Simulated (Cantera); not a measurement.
Feed: 1 mol CH3F, 0.045 mol Si, 0.45 mol H2, held at 0.0100 bar.

Cantera equilibrium calculation (NASA polynomials, part measured and part estimated; ideal gas, pure solids and liquids). Candidate condensed phases: C, C6H6, C7H8, C8H18, Si, SiC; 113 gas species. The tables' values for SiF3 are old estimates; treat these amounts as uncertain. Kinetics and transport are ignored. All values below are at 1302 °C.

Base state: H2 0.640, HF 0.341, SiF4 0.0183, SiF3 0.000359, H 0.000332, SiHF3 2.81e-5, C2H2 (acetylene) 1.35e-5 (mole fractions); condensed: C(graphite).

Problem. What changes in the equilibrium state with this change: CH3F replaced by C2F6?

Solution. 
```
species             before     after
----------------  --------  --------
CF4                  <1e-9     0.565
HF                   0.341     0.414
SiF4                0.0183    0.0207
H2                   0.640   1.90e-9
CF2                  <1e-9  0.000932
CF3                  <1e-9  0.000153
SiHF3              2.81e-5     <1e-9
F                  8.15e-9  0.000181
SiF3              0.000359   1.83e-8
C(graphite), mol     1.000     0.769
```
The feed counts by its element totals alone. Gases not in the tables: C2F6 and larger saturated fluorocarbons.

Problem. What changes in the equilibrium state with this change: CH3F replaced by CHF3?

Solution. 
```tsv
species	before	after
HF	0.341	0.873
CF4	<1e-9	0.105
SiF4	0.0183	0.0207
H2	0.640	1.96e-8
CF2	<1e-9	0.000403
CF3	<1e-9	4.36e-5
SiHF3	2.81e-5	<1e-9
C(graphite), mol	1.000	0.770
```
Gases not in the tables: C2F6 and larger saturated fluorocarbons.
